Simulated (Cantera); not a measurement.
Adiabatic ignition

An adiabatic, constant-volume homogeneous reactor starts with 5.76 % C₂H₄, 7.83 % O₂, 86.4 % N₂, equivalence ratio 2.2, at 1725 K and 1.00 bar.

Model: GRI-Mech 3.0 (53 species, 325 reactions), integrated in Cantera. GRI-Mech 3.0 was tuned for natural gas; its chemistry of ethylene as a main component is partial and can be far from experiment.

```tsv
t (s)	T (K)	P (bar)	x C₂H₄	x O₂	x HO₂	x NO₂	x CH₂O
2.00e-6	1725	1.000	0.0576	0.0783	1.48e-7	<1e-12	8.32e-8
6.11e-6	1724	1.000	0.0575	0.0783	4.37e-6	<1e-12	2.27e-6
1.86e-5	1801	1.06	0.0360	0.0623	0.000574	6.34e-10	0.00143
5.69e-5	2568	1.62	4.85e-6	1.72e-5	6.64e-9	1.17e-9	1.04e-5
0.000174	2572	1.63	8.85e-7	2.43e-6	1.91e-9	1.54e-9	3.01e-6
0.000530	2564	1.63	1.94e-9	2.73e-6	1.99e-9	2.53e-9	7.19e-8
0.00162	2549	1.62	<1e-12	5.38e-6	3.54e-9	2.51e-9	4.65e-9
0.00494	2548	1.62	<1e-12	6.33e-6	4.08e-9	1.29e-9	4.53e-9
0.0151	2549	1.62	<1e-12	6.39e-6	4.12e-9	8.44e-10	4.53e-9
0.0461	2549	1.62	<1e-12	6.39e-6	4.12e-9	8.20e-10	4.53e-9
0.141	2549	1.62	<1e-12	6.39e-6	4.12e-9	8.20e-10	4.53e-9
0.429	2549	1.62	<1e-12	6.39e-6	4.12e-9	8.20e-10	4.53e-9
1.31	2549	1.62	<1e-12	6.39e-6	4.12e-9	8.20e-10	4.53e-9
4.00	2549	1.62	<1e-12	6.39e-6	4.12e-9	8.20e-10	4.53e-9
```
x: mole fraction; the columns are a selection and need not sum to one.

```yaml
time_of_steepest_temperature_rise: 26.0 µs
temperature at 4.00 s: 2549 K
equilibrium_temperature: 2549 K
x(C₂H₄) at 4.00 s: <1e-12 (gas-phase equilibrium <1e-12)
x(O₂) at 4.00 s: 6.39e-6 (gas-phase equilibrium 6.39e-6)
x(HO₂) at 4.00 s: 4.12e-9 (gas-phase equilibrium 4.12e-9)
```
